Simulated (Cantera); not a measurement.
A Cantera script and what it prints.

```python
import numpy as np
import cantera as ct

gas_names = """
    H2O2 C2H2,acetylene CH3 CH3OH CO H2
""".split()
cond_names = """
    TiO(a) TiO(b) TiO(L) Ti3O5(a) Ti3O5(b) Ti3O5(L) Ti(a) Ti(b) Ti(L) C(gr) TiO2(ru) TiO2(L)
""".split()


# ... load() reads the species with a 1 bar reference pressure and builds the phases ...
species = {s.name: s for s in load("nasa_gas.yaml", gas_names) + load("nasa_condensed.yaml", cond_names)}
# Each term lists the table entries of one substance; the one whose range holds T is used.
reactions = {
    '6 TiO + 2 H2O2(g) + C2H2(g) = 2 CH3(g) + 2 Ti3O5':
        [(-6, ['TiO(a)', 'TiO(b)', 'TiO(L)']), (-2, ['H2O2']), (-1, ['C2H2,acetylene']), (2, ['CH3']), (2, ['Ti3O5(a)', 'Ti3O5(b)', 'Ti3O5(L)'])],
    '2 C2H2(g) + TiO = Ti + 3 C + CH3OH(g)':
        [(-2, ['C2H2,acetylene']), (-1, ['TiO(a)', 'TiO(b)', 'TiO(L)']), (1, ['Ti(a)', 'Ti(b)', 'Ti(L)']), (3, ['C(gr)']), (1, ['CH3OH'])],
    '2 CO(g) + 3 H2(g) + 2 TiO = 2 CH3(g) + 2 TiO2':
        [(-2, ['CO']), (-3, ['H2']), (-2, ['TiO(a)', 'TiO(b)', 'TiO(L)']), (2, ['CH3']), (2, ['TiO2(ru)', 'TiO2(L)'])],
}


def pick(names, T):
    return next(species[n] for n in names if species[n].thermo.min_temp <= T <= species[n].thermo.max_temp)


results = []
for label, terms in reactions.items():
    print(label)
    print("     T/K   dH/kJ  dS/(J/K)   dG/kJ   log10 K")
    for T in [750, 825, 900, 975, 1050, 1125, 1200, 1275, 1350, 1425, 1500]:
        used = [(nu, pick(names, T)) for nu, names in terms]
        dH = sum(nu * s.thermo.h(T) for nu, s in used) / 1e6
        dS = sum(nu * s.thermo.s(T) for nu, s in used) / 1e3
        dG = dH - T * dS / 1e3
        logK = -dG * 1e6 / (ct.gas_constant * T * np.log(10))
        results.append((label, T, dH, dS, dG, logK, [s.name for _, s in used]))
        print(f"{T:8g} {dH:8.1f} {dS:8.1f} {dG:8.1f} {logK:8.2f}")
```

It prints:

```
6 TiO + 2 H2O2(g) + C2H2(g) = 2 CH3(g) + 2 Ti3O5
     T/K   dH/kJ  dS/(J/K)   dG/kJ   log10 K
     750  -1291.1   -156.8  -1173.5    81.73
     825  -1291.5   -157.3  -1161.7    73.55
     900  -1292.0   -157.9  -1149.9    66.74
     975  -1292.8   -158.7  -1138.0    60.97
    1050  -1293.6   -159.5  -1126.1    56.02
    1125  -1294.6   -160.4  -1114.1    51.73
    1200  -1295.6   -161.3  -1102.0    47.97
    1275  -1321.9   -182.1  -1089.7    44.64
    1350  -1323.2   -183.1  -1076.0    41.63
    1425  -1324.5   -184.0  -1062.3    38.94
    1500  -1325.9   -185.0  -1048.4    36.51
2 C2H2(g) + TiO = Ti + 3 C + CH3OH(g)
     T/K   dH/kJ  dS/(J/K)   dG/kJ   log10 K
     750   -126.0   -173.5      4.2    -0.29
     825   -126.9   -174.7     17.2    -1.09
     900   -127.7   -175.7     30.3    -1.76
     975   -128.5   -176.4     43.6    -2.33
    1050   -129.0   -177.0     56.8    -2.83
    1125   -129.2   -177.1     70.1    -3.25
    1200   -125.9   -174.2     83.2    -3.62
    1275   -131.0   -178.3     96.4    -3.95
    1350   -131.9   -179.0    109.8    -4.25
    1425   -132.7   -179.6    123.2    -4.52
    1500   -133.5   -180.1    136.7    -4.76
2 CO(g) + 3 H2(g) + 2 TiO = 2 CH3(g) + 2 TiO2
     T/K   dH/kJ  dS/(J/K)   dG/kJ   log10 K
     750   -298.4   -388.8     -6.8     0.47
     825   -299.1   -389.7     22.4    -1.42
     900   -299.7   -390.4     51.7    -3.00
     975   -300.3   -391.1     81.0    -4.34
    1050   -300.9   -391.6    110.3    -5.49
    1125   -301.5   -392.2    139.7    -6.49
    1200   -302.1   -392.7    169.1    -7.36
    1275   -311.2   -399.9    198.7    -8.14
    1350   -312.0   -400.5    228.7    -8.85
    1425   -312.8   -401.1    258.8    -9.48
    1500   -313.7   -401.7    288.9   -10.06
```

Standard-state values (1 bar) from the NASA 1993 polynomials, evaluated with Cantera. TiO: taken at fixed stoichiometry. Condensed species are held in their standard states even where they would react or evaporate.
